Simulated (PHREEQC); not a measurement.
Part of a PHREEQC output (ion-association model, wateq4f.dat) (species under 1e-09 mol/kgw left out):

```
Initial solution 1.

-----------------------------Solution composition------------------------------

	Elements           Molality       Moles

	F                 8.032e-01   8.032e-01
	Na                2.300e-04   2.300e-04
	P                 6.900e-05   6.900e-05
	Si                1.100e-01   1.100e-01

----------------------------Description of solution----------------------------

                                       pH  =   0.762      Charge balance
                                       pe  =   4.000
                        Activity of water  =   0.993
                 Ionic strength (mol/kgw)  =   3.308e-01
                       Mass of water (kg)  =   1.000e+00
                 Total alkalinity (eq/kg)  =  -8.031e-01
                       Temperature (°C)  =   2.90
                  Electrical balance (eq)  =  -1.964e-10
 Percent error, 100*(Cat-|An|)/(Cat+|An|)  =  -0.00
                               Iterations  =  11
                                  Total H  = 1.113756e+02
                                  Total O  = 5.550649e+01

----------------------------Distribution of species----------------------------

                                               Log       Log       Log    mole V
   Species          Molality    Activity  Molality  Activity     Gamma  cm³/mol

   H+              2.206e-01   1.730e-01    -0.656    -0.762    -0.106      0.00
   H2O             5.551e+01   9.925e-01     1.744    -0.003     0.000     18.02
F             8.032e-01
   SiF6-2          1.100e-01   2.854e-02    -0.959    -1.545    -0.586     (0)
   HF              7.493e-02   8.086e-02    -1.125    -1.092     0.033     (0)
   H2F2            3.365e-02   3.631e-02    -1.473    -1.440     0.033     (0)
   F-              6.751e-04   4.550e-04    -3.171    -3.342    -0.171     (0)
   HF2-            1.653e-04   1.114e-04    -3.782    -3.953    -0.171     (0)
   NaF             4.067e-08   4.389e-08    -7.391    -7.358     0.033     (0)
Na            2.300e-04
   Na+             2.300e-04   1.676e-04    -3.638    -3.776    -0.137     (0)
   NaF             4.067e-08   4.389e-08    -7.391    -7.358     0.033     (0)
P             6.900e-05
   H3PO4           6.401e-05   6.908e-05    -4.194    -4.161     0.033     (0)
   H2PO4-          4.989e-06   3.605e-06    -5.302    -5.443    -0.141     (0)
Si            1.100e-01
   SiF6-2          1.100e-01   2.854e-02    -0.959    -1.545    -0.586     (0)

------------------------------Saturation indices-------------------------------

  Phase               SI** log IAP   log K(276 K,   1 atm)

  Chalcedony       -5.76     -9.59   -3.83  SiO2
  Cristobalite     -5.68     -9.59   -3.91  SiO2
  H2(g)            -9.52    -12.57   -3.05  H2
  H2O(g)           -2.13     -0.00    2.13  H2O
  O2(g)           -72.26    -74.95   -2.69  O2
  Quartz           -5.25     -9.59   -4.33  SiO2
  Silicagel        -6.31     -9.59   -3.28  SiO2
  SiO2(a)          -6.68     -9.59   -2.91  SiO2

**For a gas, SI = log10(fugacity). Fugacity = pressure * phi / 1 atm.
  For ideal gases, phi = 1.
```

Q: What share of the P does its main species hold, and what mean charge does dissolved P carry?

A: H3PO4 holds 93 % of the P; over all its species the charge per P is -0.07.

This is a speciation only: nothing precipitates in the calculation. wateq4f.dat counts part of the HF as a dimer, H2F2, which phreeqc.dat doesn't know; its constant is uncertain. H3PO4, which wateq4f.dat lacks, is added to it with the constant of phreeqc.dat. Away from 25 °C the constants follow the database's enthalpies or fits; those with neither stay at their 25 °C values. SiF6-2 is the database's only silicon fluoride. Rows of some solids may be left out of the saturation table. The pe isn't typed and stays at its default of 4, so the indices of metals, sulfur and redox gases mean little. Solids whose constants lack an enthalpy keep their 25 °C log K in the table.
